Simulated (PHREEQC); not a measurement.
A made-up water analysis in mg/kgw, 40 °C, pH 7.26:

```csv
constituent,mg/kgw
Na,3620
K,166
Ca,938
Mg,358
Cl,7640
S(6) as SO4,1390
Alkalinity as HCO3,4.4
Mn(2),18.1
Br,60.9
Sr,135
Fe(2),30.8
B,2.69
```

Valence states are taken as typed.

Model: ion-association model, phreeqc.dat, run in PHREEQC.

This is a speciation only: nothing precipitates in the calculation.

Predict the ionic strength, activity of water, specific conductance.

ionic strength 0.276 mol/kgw; activity of water 0.993; specific conductance 29600 µS/cm.

In which forms is C present?

HCO3- 76 %, CaHCO3+ 6.8 %, CO2 5.7 %, MgHCO3+ 3.9 %, NaHCO3 3.0 %, FeHCO3+ 1.0 % of the C.

Saturation is exceeded, for instance for Celestite; the values hold only as long as no solid forms. Away from 25 °C the constants follow the database's enthalpies or fits; those with neither stay at their 25 °C values.
